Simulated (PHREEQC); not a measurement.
PHREEQC input (ion-association model, wateq4f.dat):

```
SOLUTION 1
  temp 25
  units mol/kgw
  pH 7 charge
  Cl 0.240085
  Fe(2) 0.12
END
```

Output:

```
Initial solution 1.

-----------------------------Solution composition------------------------------

	Elements           Molality       Moles

	Cl                2.401e-01   2.401e-01
	Fe(2)             1.200e-01   1.200e-01

----------------------------Description of solution----------------------------

                                       pH  =   4.179      Charge balance
                                       pe  =   4.000
                        Activity of water  =   0.994
                 Ionic strength (mol/kgw)  =   3.413e-01
                       Mass of water (kg)  =   1.000e+00
                 Total alkalinity (eq/kg)  =  -8.500e-05
                       Temperature (°C)  =  25.00
                  Electrical balance (eq)  =   4.355e-13
 Percent error, 100*(Cat-|An|)/(Cat+|An|)  =   0.00
                               Iterations  =   6
                                  Total H  = 1.110125e+02
                                  Total O  = 5.550622e+01

----------------------------Distribution of species----------------------------

                                               Log       Log       Log    mole V
   Species          Molality    Activity  Molality  Activity     Gamma  cm³/mol

   H+              8.521e-05   6.626e-05    -4.070    -4.179    -0.109      0.00
   OH-             2.264e-10   1.502e-10    -9.645    -9.823    -0.178     (0)
   H2O             5.551e+01   9.940e-01     1.744    -0.003     0.000     18.07
Cl            2.401e-01
   Cl-             2.307e-01   1.549e-01    -0.637    -0.810    -0.173     (0)
   FeCl+           9.373e-03   6.604e-03    -2.028    -2.180    -0.152     (0)
Fe(2)         1.200e-01
   Fe+2            1.106e-01   3.089e-02    -0.956    -1.510    -0.554     (0)
   FeCl+           9.373e-03   6.604e-03    -2.028    -2.180    -0.152     (0)
   FeOH+           2.080e-07   1.466e-07    -6.682    -6.834    -0.152     (0)
   Fe(OH)2         1.730e-14   1.872e-14   -13.762   -13.728     0.034     (0)
   Fe(OH)3-        1.481e-20   1.043e-20   -19.830   -19.982    -0.152     (0)
H(0)          5.746e-20
   H2              2.873e-20   3.108e-20   -19.542   -19.508     0.034     (0)
O(0)          0.000e+00
   O2              0.000e+00   0.000e+00   -53.404   -53.370     0.034     (0)

------------------------------Saturation indices-------------------------------

  Phase               SI** log IAP   log K(298 K,   1 atm)

  H2(g)           -16.36    -19.51   -3.15  H2
  H2O(g)           -1.51     -0.00    1.51  H2O
  O2(g)           -50.48    -53.37   -2.89  O2

**For a gas, SI = log10(fugacity). Fugacity = pressure * phi / 1 atm.
  For ideal gases, phi = 1.
```

No solid was allowed to form. Rows of some solids may be left out of the saturation table. The pe isn't typed and stays at its default of 4, so the indices of metals, sulfur and redox gases mean little.
